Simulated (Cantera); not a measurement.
An adiabatic, constant-pressure homogeneous reactor starts with 2.99 % C2H4, 14.0 % O2, 83.0 % N2, equivalence ratio 0.64, at 1025 K and 5.00 bar.

Cantera simulation using GRI-Mech 3.0 (53 species, 325 reactions); the numbers are that mechanism's predictions, not measurements. GRI-Mech 3.0 was tuned for natural gas; its chemistry of ethylene as a main component is partial and can be far from experiment.

Task: Predict: time of steepest temperature rise; temperature at 5.00 s; equilibrium temperature; x(O2) at 5.00 s; x(HO2) at 5.00 s; x(NO) at 5.00 s; x(H2O) at 5.00 s; x(O) at 5.00 s.

Result: 
- time of steepest temperature rise: 0.113 s
- temperature at 5.00 s: 2075 K
- equilibrium temperature: 2075 K
- x(O2) at 5.00 s: 0.0481 (gas-phase equilibrium 0.0481)
- x(HO2) at 5.00 s: 1.45e-6 (gas-phase equilibrium 1.45e-6)
- x(NO) at 5.00 s: 0.00460 (gas-phase equilibrium 0.00460)
- x(H2O) at 5.00 s: 0.0593 (gas-phase equilibrium 0.0593)
- x(O) at 5.00 s: 0.000115 (gas-phase equilibrium 0.000115)
